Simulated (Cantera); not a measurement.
Source: NASA polynomial tables (part measured, part estimated), evaluated in Cantera. Values are per mole of reaction as written; species without (g) are pure solids or liquids, kept so even where they would boil at 1 bar.

CrO3(g) + 3 CrN ⇌ 4 Cr + 3 NO(g), with ΔH° = 918.5 kJ and ΔS° = 348.7 J/K at 300 K.

Q: How far is the shortcut ΔG° ≈ ΔH°(300 K) − T·ΔS°(300 K) from the full temperature-dependent value at 798, 898, 998, 1098, 1198, 1298, 1398, 1498 K?

A: 
| T (K) | shortcut (kJ) | full (kJ) | difference (kJ) | difference in log10 K |
|---|---|---|---|---|
| 798 | 640.2 | 646.2 | -6.0 | 0.39 |
| 898 | 605.4 | 613.4 | -8.0 | 0.46 |
| 998 | 570.5 | 580.7 | -10.2 | 0.53 |
| 1098 | 535.6 | 548.1 | -12.4 | 0.59 |
| 1198 | 500.8 | 515.5 | -14.7 | 0.64 |
| 1298 | 465.9 | 482.9 | -17.0 | 0.69 |
| 1398 | 431.0 | 450.3 | -19.2 | 0.72 |
| 1498 | 396.2 | 417.5 | -21.4 | 0.74 |
The shortcut ignores the heat-capacity change of the reaction.
